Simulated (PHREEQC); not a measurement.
Predominance of As at 40 °C: total As 5e-05 mol/kgw, C(4) 0.034, in an inert sodium salt; pH is set by adding NaOH or an inert acid, and the ionic strength runs from 0.11 to 0.59 mol/kgw over the map. No CO2 enters from the air. The second axis is pe, inside the stability field of water, with full redox equilibrium; C(-4) is shut off. Solids allowed: Arsenolite, As_native. Others were left out.  Each point names the form that holds most of the As.

Model: ion-association model, wateq4f.dat, run in PHREEQC.

Task: Which form predominates at each of these points? (1) pH 12, pe -4 (Eh -0.25 V); (2) pH 1, pe 0 (Eh 0.00 V); (3) pH 1, pe 10 (Eh 0.62 V); (4) pH 9, pe 1 (Eh 0.06 V); (5) pH 12, pe 1 (Eh 0.06 V); (6) pH 4, pe 8 (Eh 0.50 V).

Result: (1) AsO4-3; (2) As_native (solid); (3) H3AsO4 (aq); (4) HAsO4-2; (5) AsO4-3; (6) H2AsO4-.

Phases and species missing from the database can't appear, and slow reactions may keep a real system off this map. At this temperature some constants are extrapolated from 25 °C, and those without enthalpy data are left unchanged.
